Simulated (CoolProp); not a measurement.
The fluid at 293.15 K and 0.0341 MPa expands adiabatically to 0.00305 MPa with isentropic efficiency 1. The same conditions are run with several fluids, on thermodynamics alone (safety and materials aside).

The numbers come from the reference Helmholtz-energy equation of state of each fluid (R123: Younglove 1994; 1-butene: Lemmon 2005; R11: Jacobsen 1992; R404A: Lemmon 2003; R1123: Akasaka 2020) in CoolProp. Blends and air are pseudo-pure fits.

```
fluid     work (kJ/kg)  final temperature (K)                       final phase  final density (kg/m³)
--------  ------------  ---------------------  --------------------------------  ---------------------
R123              34.5                  237.0                               gas                  0.237
1-butene          92.0                  225.0                               gas                 0.0917
R11               37.3                  225.2  two-phase, vapour fraction 0.993                  0.226
R404A             53.0                  225.3                               gas                  0.159
R1123             61.4                  211.3                               gas                  0.143
```
